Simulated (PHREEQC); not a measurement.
Make-up at 25 °C: 0.0098 mol CuCl2 and 0.00094 mol HBF4 per kg of water. Closed to the air; pH follows from the charge balance.

The numbers come from PHREEQC with the ion-association model, wateq4f.dat.

Problem. Give the saturation index SI = log(IAP/K) of CuF2:2H2O (CuF2:2H2O), Cu(OH)2 (Cu(OH)2), Atacamite (Cu2(OH)3Cl), Tenorite (CuO), before anything precipitates. Which could form?

Solution. CuF2:2H2O -3.84; Cu(OH)2 -5.12; Atacamite -4.99; Tenorite -4.10. All of them are undersaturated. (pH 2.91.)

Real BF4- forms and hydrolyses slowly; the run takes it at equilibrium.

A positive SI says that a solid can form, not how fast.
